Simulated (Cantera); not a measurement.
Standard-state values (1 bar) from the NASA 1993 polynomials, evaluated with Cantera. Values are per mole of reaction as written; species without (g) are pure solids or liquids, kept so even where they would boil at 1 bar. NbO: taken at fixed stoichiometry.

NbO + 2 N(g) → N2O(g) + Nb

```csv
T (K),ΔH° (kJ),ΔS° (J/K),ΔG° (kJ),log10 K,condensed phases
300,-444.1,-96.3,-415.2,72.30,"NbO(s), Nb(s)"
1873,-461.4,-119.5,-237.5,6.62,"NbO(s), Nb(s)"
1973,-462.1,-119.9,-225.5,5.97,"NbO(s), Nb(s)"
2073,-462.9,-120.3,-213.5,5.38,"NbO(s), Nb(s)"
2173,-463.6,-120.7,-201.4,4.84,"NbO(s), Nb(s)"
2273,-549.7,-159.6,-186.9,4.30,"NbO(l), Nb(s)"
2373,…,…,…,…,"NbO(l), Nb(s)"
2473,-550.7,-160.0,-155.0,3.27,"NbO(l), Nb(s)"
2573,-551.0,-160.1,-138.9,2.82,"NbO(l), Nb(s)"
2673,-551.0,-160.2,-122.9,2.40,"NbO(l), Nb(s)"
2773,-524.3,-150.4,-107.1,2.02,"NbO(l), Nb(l)"
2873,…,…,…,…,"NbO(l), Nb(l)"
```

Q: Complete the blanks.

A: 
- 2373, ΔH° (kJ): -550.2
- 2373, ΔS° (J/K): -159.8
- 2373, ΔG° (kJ): -170.9
- 2373, log10 K: 3.76
- 2873, ΔH° (kJ): -525.1
- 2873, ΔS° (J/K): -150.7
- 2873, ΔG° (kJ): -92.1
- 2873, log10 K: 1.67
